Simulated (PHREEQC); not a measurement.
Hard or scaling water

Dissolve 0.013 mol MgCl2, 0.00076 mol CO2 and 4.9e-07 mol H4SiO4 per kg of water at 90 °C. Closed to the air; pH follows from the charge balance.

The numbers come from PHREEQC with the ion-association model, phreeqc.dat.

**Question.** Give the saturation index SI = log(IAP/K) of Chalcedony (SiO2), SiO2(a) (SiO2), Quartz (SiO2), before anything precipitates. Which could form?

**Answer.** Chalcedony -3.37; SiO2(a) -4.03; Quartz -3.11. All of them are undersaturated. (pH 4.72.)

At this temperature some constants are extrapolated from 25 °C, and those without enthalpy data are left unchanged.
